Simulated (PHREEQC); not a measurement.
Part of a PHREEQC output (ion-association model, wateq4f.dat) (species under 1e-09 mol/kgw left out):

```
Initial solution 1.

-----------------------------Solution composition------------------------------

	Elements           Molality       Moles

	As(5)             1.600e-02   1.600e-02
	Cl                7.200e-01   7.200e-01
	Fe(3)             2.400e-01   2.400e-01
	N(-3)             2.700e-02   2.700e-02

----------------------------Description of solution----------------------------

                                       pH  =   2.081      Charge balance
                                       pe  =   4.000
                        Activity of water  =   0.987
                 Ionic strength (mol/kgw)  =   8.123e-01
                       Mass of water (kg)  =   1.000e+00
                 Total alkalinity (eq/kg)  =  -4.690e-01
                       Temperature (°C)  =  22.00
                  Electrical balance (eq)  =  -3.997e-13
 Percent error, 100*(Cat-|An|)/(Cat+|An|)  =  -0.00
                               Iterations  =  11
                                  Total H  = 1.112017e+02
                                  Total O  = 5.560035e+01

----------------------------Distribution of species----------------------------

                                               Log       Log       Log    mole V
   Species          Molality    Activity  Molality  Activity     Gamma  cm³/mol

   H+              1.106e-02   8.294e-03    -1.956    -2.081    -0.125      0.00
   H2O             5.551e+01   9.867e-01     1.744    -0.006     0.000     18.06
As(5)         1.600e-02
   H3AsO4          8.074e-03   9.735e-03    -2.093    -2.012     0.081     (0)
   H2AsO4-         7.926e-03   6.056e-03    -2.101    -2.218    -0.117     (0)
   HAsO4-2         1.463e-07   4.985e-08    -6.835    -7.302    -0.468     (0)
Cl            7.200e-01
   Cl-             4.981e-01   3.053e-01    -0.303    -0.515    -0.213     (0)
   FeCl+2          1.276e-01   2.332e-02    -0.894    -1.632    -0.738     (0)
   FeCl2+          4.582e-02   3.501e-02    -1.339    -1.456    -0.117     (0)
   FeCl3           8.864e-04   1.069e-03    -3.052    -2.971     0.081     (0)
Fe(3)         2.400e-01
   FeCl+2          1.276e-01   2.332e-02    -0.894    -1.632    -0.738     (0)
   FeCl2+          4.582e-02   3.501e-02    -1.339    -1.456    -0.117     (0)
   Fe+3            3.707e-02   2.784e-03    -1.431    -2.555    -1.124     (0)
   FeOH+2          9.791e-03   1.789e-03    -2.009    -2.747    -0.738     (0)
   Fe2(OH)2+4      7.242e-03   9.764e-05    -2.140    -4.010    -1.870     (0)
   Fe3(OH)4+5      1.417e-03   1.695e-06    -2.849    -5.771    -2.922     (0)
   FeCl3           8.864e-04   1.069e-03    -3.052    -2.971     0.081     (0)
   Fe(OH)2+        9.425e-05   6.283e-05    -4.026    -4.202    -0.176     (0)
N(-3)         2.700e-02
   NH4+            2.700e-02   2.063e-02    -1.569    -1.686    -0.117     (0)
   NH3             1.144e-09   1.144e-09    -8.941    -8.941     0.000     (0)

------------------------------Saturation indices-------------------------------

  Phase               SI** log IAP   log K(295 K,   1 atm)

  As2O5(cr)       -12.29     -4.01    8.28  As2O5
  Fe(OH)2.7Cl.3     5.93      2.89   -3.04  Fe(OH)2.7Cl0.3
  Fe(OH)3(a)       -1.22      3.67    4.89  Fe(OH)3
  Goethite          4.57      3.68   -0.89  FeOOH
  H2(g)           -12.16    -15.30   -3.14  H2
  H2O(g)           -1.59     -0.01    1.59  H2O
  Hematite         11.14      7.36   -3.78  Fe2O3
  Maghemite         0.97      7.36    6.39  Fe2O3
  NH3(g)          -10.77     -8.94    1.83  NH3
  O2(g)           -59.90    -62.77   -2.87  O2
  Scorodite         0.78    -19.47  -20.25  FeAsO4:2H2O

**For a gas, SI = log10(fugacity). Fugacity = pressure * phi / 1 atm.
  For ideal gases, phi = 1.
```

Problem. What share of the Cl does its main species hold, and what mean charge does dissolved Cl carry?

Solution. Cl- holds 69 % of the Cl; over all its species the charge per Cl is -0.27.

This is a speciation only: nothing precipitates in the calculation. The solution is supersaturated, for example in Scorodite, Hematite (slow to form), so a real one may precipitate; this is no full list. Ionic strength above about 0.7 mol/kgw puts this run outside the model's range. The database's scorodite may be far more soluble than the real mineral, and it has no iron arsenate complexes; the constant wasn't checked at its source. Rows of some solids may be left out of the saturation table. The pe isn't typed and stays at its default of 4, so the indices of metals, sulfur and redox gases mean little.
